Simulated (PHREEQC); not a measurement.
Part of a PHREEQC output (ion-association model, wateq4f.dat) (species under 1e-09 mol/kgw left out):

```
Initial solution 1.

-----------------------------Solution composition------------------------------

	Elements           Molality       Moles

	Cl                3.300e-03   3.300e-03
	Fe(3)             1.100e-03   1.100e-03
	S(6)              6.800e-03   6.800e-03

----------------------------Description of solution----------------------------

                                       pH  =   2.074      Charge balance
                                       pe  =   4.000
                        Activity of water  =   1.000
                 Ionic strength (mol/kgw)  =   1.319e-02
                       Mass of water (kg)  =   1.000e+00
                 Total alkalinity (eq/kg)  =  -1.580e-02
                       Temperature (°C)  =  90.00
                  Electrical balance (eq)  =   1.114e-14
 Percent error, 100*(Cat-|An|)/(Cat+|An|)  =   0.00
                               Iterations  =  12
                                  Total H  = 1.110272e+02
                                  Total O  = 5.553399e+01

----------------------------Distribution of species----------------------------

                                               Log       Log       Log    mole V
   Species          Molality    Activity  Molality  Activity     Gamma  cm³/mol

   H+              9.456e-03   8.433e-03    -2.024    -2.074    -0.050      0.00
   H2O             5.551e+01   9.997e-01     1.744    -0.000     0.000     18.66
Cl            3.300e-03
   Cl-             3.289e-03   2.872e-03    -2.483    -2.542    -0.059     (0)
   FeCl+2          1.089e-05   6.489e-06    -4.963    -5.188    -0.225     (0)
   FeCl2+          1.752e-08   1.533e-08    -7.756    -7.814    -0.058     (0)
Fe(3)         1.100e-03
   FeSO4+          5.134e-04   4.511e-04    -3.290    -3.346    -0.056     (0)
   FeOH+2          4.097e-04   2.441e-04    -3.388    -3.612    -0.225     (0)
   Fe(OH)2+        8.241e-05   7.252e-05    -4.084    -4.140    -0.055     (0)
   Fe+3            3.861e-05   1.378e-05    -4.413    -4.861    -0.447     (0)
   FeHSO4+2        2.920e-05   1.712e-05    -4.535    -4.766    -0.232     (0)
   Fe(SO4)2-       1.273e-05   1.114e-05    -4.895    -4.953    -0.058     (0)
   FeCl+2          1.089e-05   6.489e-06    -4.963    -5.188    -0.225     (0)
   Fe2(OH)2+4      1.496e-06   1.768e-07    -5.825    -6.753    -0.927     (0)
   FeCl2+          1.752e-08   1.533e-08    -7.756    -7.814    -0.058     (0)
   Fe(OH)3         1.130e-08   1.134e-08    -7.947    -7.945     0.001     (0)
S(6)          6.800e-03
   HSO4-           4.692e-03   4.114e-03    -2.329    -2.386    -0.057     (0)
   SO4-2           1.540e-03   9.162e-04    -2.813    -3.038    -0.225     (0)
   FeSO4+          5.134e-04   4.511e-04    -3.290    -3.346    -0.056     (0)
   FeHSO4+2        2.920e-05   1.712e-05    -4.535    -4.766    -0.232     (0)
   Fe(SO4)2-       1.273e-05   1.114e-05    -4.895    -4.953    -0.058     (0)

------------------------------Saturation indices-------------------------------

  Phase               SI** log IAP   log K(363 K,   1 atm)

  Fe(OH)2.7Cl.3     3.02     -0.02   -3.04  Fe(OH)2.7Cl0.3
  Fe(OH)3(a)       -3.53      1.36    4.89  Fe(OH)3
  Goethite          4.26      1.36   -2.90  FeOOH
  H2(g)           -12.15    -15.53   -3.38  H2
  H2O(g)           -0.13     -0.00    0.13  H2O
  Hematite         10.78      2.72   -8.05  Fe2O3
  JarositeH         2.34    -10.29  -12.63  (H3O)Fe3(SO4)2(OH)6
  Maghemite        -3.66      2.72    6.39  Fe2O3
  O2(g)           -40.99    -44.10   -3.11  O2

**For a gas, SI = log10(fugacity). Fugacity = pressure * phi / 1 atm.
  For ideal gases, phi = 1.
```

Question: What share of the S does its main species hold, and what mean charge does dissolved S carry?

Answer: HSO4- holds 69 % of the S; over all its species the charge per S is -1.06.

This is a speciation only: nothing precipitates in the calculation. Saturation is exceeded, for instance for Hematite (slow to form), Goethite (slow to form); the values hold only as long as no solid forms. Constants without temperature data keep their 25 °C values here. Rows of some solids may be left out of the saturation table. The pe isn't typed and stays at its default of 4, so the indices of metals, sulfur and redox gases mean little. Solids whose constants lack an enthalpy keep their 25 °C log K in the table.
